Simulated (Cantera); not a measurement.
Charge: 1 mol c-C₄F₈, 4.6 mol H₂, 0.025 mol CH₄, held at 2302 °C and 40.0 Pa.

Equilibrium computed with Cantera from the NASA thermochemical tables; the gas is ideal and each condensed phase is pure. Candidate condensed phases: C, C₆H₆, C₇H₈, C₈H₁₈; 95 gas species. The feed counts by its element totals alone. Equilibrium is a limit: real reactors are often held back by kinetics, nucleation or transport.

Base state: HF 0.789, H 0.157, F 0.0380, H₂ 0.00825, C₃ 0.00385, CF 0.00155, C 0.00113, C₂ 0.000360 (mole fractions); condensed: C(graphite).

Question: What changes in the equilibrium state with this change: pressure from 40.0 Pa to 67.0 mbar?

Answer: 
```
species             before    after
----------------  --------  -------
HF                   0.789    0.908
H₂                 0.00825   0.0576
H                    0.157   0.0321
F                   0.0380  0.00128
C₂                0.000360  2.15e-6
C                  0.00113  6.76e-6
C₅                 1.57e-5  9.40e-8
C₃                 0.00385  2.30e-5
CF                 0.00155  5.22e-5
C(graphite), mol      3.87     4.01
```

Question: What changes in the equilibrium state with this change: c-C₄F₈ replaced by CHF₃?

Answer: 
```csv
species,before,after
H,0.157,0.566
HF,0.789,0.316
H₂,0.00825,0.107
F,0.0380,0.00423
CF₂,3.94e-5,4.88e-7
C₂H₂ (acetylene),0.000121,0.00157
CF,0.00155,0.000173
C₂H,0.000194,0.000697
"C(graphite), mol",3.87,0.854
```

Question: What changes in the equilibrium state with this change: CH₄ from 0.025 to 0.4 mol?

Answer: 
```tsv
species	before	after
HF	0.789	0.711
H	0.157	0.241
F	0.0380	0.0224
H₂	0.00825	0.0193
CF₂	3.94e-5	1.37e-5
C₂H₂ (acetylene)	0.000121	0.000284
C(graphite), mol	3.87	4.23
```
